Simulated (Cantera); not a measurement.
A perfectly stirred reactor is fed with 0.940 % C2H6, 3.16 % O2, 95.9 % N2, equivalence ratio 1.0, at 7.01 atm; it is held at 1300 K, and followed from long to short residence time.

Cantera simulation using GRI-Mech 3.0 (53 species, 325 reactions); the numbers are that mechanism's predictions, not measurements. The temperature is held fixed by assumption; the heat of reaction is taken as removed at once.

x: mole fraction; the columns are a selection and need not sum to one.

```json
[
 {"τ (s)": "1.7", "x C2H6": "5.11e-6", "x O2": "0.000263", "x OH": "7.94e-7", "x CO2": "0.0170", "x H2O2": "2.45e-9", "x CH2CO": "3.09e-6"},
 {"τ (s)": "0.76", "x C2H6": "?", "x O2": "?", "x OH": "?", "x CO2": "0.0168", "x H2O2": "?", "x CH2CO": "?"},
 {"τ (s)": "0.33", "x C2H6": "?", "x O2": "?", "x OH": "?", "x CO2": "0.0164", "x H2O2": "?", "x CH2CO": "?"},
 {"τ (s)": "0.14", "x C2H6": "1.86e-5", "x O2": "0.000995", "x OH": "2.78e-6", "x CO2": "0.0158", "x H2O2": "2.06e-8", "x CH2CO": "8.90e-6"},
 {"τ (s)": "0.063", "x C2H6": "2.97e-5", "x O2": "0.00159", "x OH": "3.88e-6", "x CO2": "0.0148", "x H2O2": "4.55e-8", "x CH2CO": "1.46e-5"},
 {"τ (s)": "0.028", "x C2H6": "5.00e-5", "x O2": "0.00261", "x OH": "5.14e-6", "x CO2": "0.0134", "x H2O2": "1.07e-7", "x CH2CO": "2.54e-5"},
 {"τ (s)": "0.012", "x C2H6": "9.24e-5", "x O2": "0.00436", "x OH": "6.37e-6", "x CO2": "0.0110", "x H2O2": "2.72e-7", "x CH2CO": "4.74e-5"},
 {"τ (s)": "0.0053", "x C2H6": "0.000179", "x O2": "0.00694", "x OH": "7.30e-6", "x CO2": "0.00799", "x H2O2": "6.80e-7", "x CH2CO": "8.95e-5"},
 {"τ (s)": "0.0023", "x C2H6": "0.000370", "x O2": "0.0106", "x OH": "8.04e-6", "x CO2": "0.00490", "x H2O2": "1.72e-6", "x CH2CO": "0.000170"},
 {"τ (s)": "0.0010", "x C2H6": "0.000759", "x O2": "0.0150", "x OH": "8.81e-6", "x CO2": "0.00253", "x H2O2": "4.33e-6", "x CH2CO": "0.000299"}
]
```

Task: What belongs in the gaps?

Result: 
- 0.76, x C2H6: 7.61e-6
- 0.76, x O2: 0.000394
- 0.76, x OH: 1.21e-6
- 0.76, x H2O2: 4.63e-9
- 0.76, x CH2CO: 4.00e-6
- 0.33, x C2H6: 1.17e-5
- 0.33, x O2: 0.000614
- 0.33, x OH: 1.85e-6
- 0.33, x H2O2: 9.39e-9
- 0.33, x CH2CO: 5.66e-6
